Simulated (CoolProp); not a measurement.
CHF3 (R23) at 250.79 K and 2.37 MPa flows at 10 m/s in a round tube of 20 mm bore and 1.5 µm roughness, fully developed (64/Re and Nu = 3.66 if laminar; Colebrook and Gnielinski if turbulent). Each further row changes one setting.

Computed with CoolProp (reference Helmholtz-energy equation of state, Penoncello 2003).

| case | Reynolds number | Darcy friction factor | pressure drop (Pa/m) | heat-transfer coefficient (W/(m² K)) | mass flow (kg/h) |
|---|---|---|---|---|---|
| as stated | 1780000 | 0.0124 | 37000 | 20600 | 13400 |
| velocity 20 m/s | 3560000 | 0.0120 | 142000 | 39800 | 26900 |
| diameter 40 mm | 3560000 | 0.0110 | 16300 | 18500 | 53800 |

Viscosity comes from a separate model (Shan 2000). Thermal conductivity comes from a separate model (Shan 2000).
